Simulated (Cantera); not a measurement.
**Thermodynamics of roasting and sulfation, feed Fe2O3 + H2S + O2**

Charge: 1 mol Fe2O3, a varied amount of H2S, 0.077 mol O2, at 7.20 bar.

Equilibrium computed with Cantera from the NASA thermochemical tables; the gas is ideal and each condensed phase is pure. Candidate condensed phases: Fe, FeO, Fe(OH)2, Fe(OH)3, FeS, FeSO4, FeS2, Fe2O3, Fe2(SO4)3, Fe3O4, H2O, H2SO4, S; 22 gas species. Metal and sulfide melt together well below either melting point, which pure phases cannot show. Mutual solubility and eutectic melting of coexisting phases are not modelled. The tables' stoichiometric FeO is somewhat more stable than real wüstite, so its field is too wide. FeO, FeS: taken at fixed stoichiometry. Equilibrium is a limit: real reactors are often held back by kinetics, nucleation or transport.

Stable condensed phases:

```
T in K \ n(H2S) in mol
         0.54 0.69 0.87  1.1  1.4  1.8  2.3  2.9  3.7  4.7
   1550     A    A    A    A    A    A    A    B    B    B
   1450     C    C    C    C    C    D    A    B    B    B
   1350     C    C    C    C    C    C    C    B    B    B
   1250     C    C    C    C    C    C    C    B    B    B
   1150     C    C    C    C    C    C    C    B    B    B
   1050     C    C    C    C    C    C    C    B    B    B
    950     C    C    C    C    C    C    C    E    E    E
    850     F    F    F    F    G    G    G    G    E    E
    750     F    F    F    F    F    G    G    G    E    E
    650     H    I    I    I    I    G    G    G    E    E
```

A: FeO + FeS; B: FeS; C: FeS + Fe3O4; D: FeO + FeS + Fe3O4; E: FeS + FeS2; F: FeS2 + Fe3O4; G: FeS + FeS2 + Fe3O4; H: FeS2 + Fe2O3; I: FeS2 + Fe2O3 + Fe3O4.
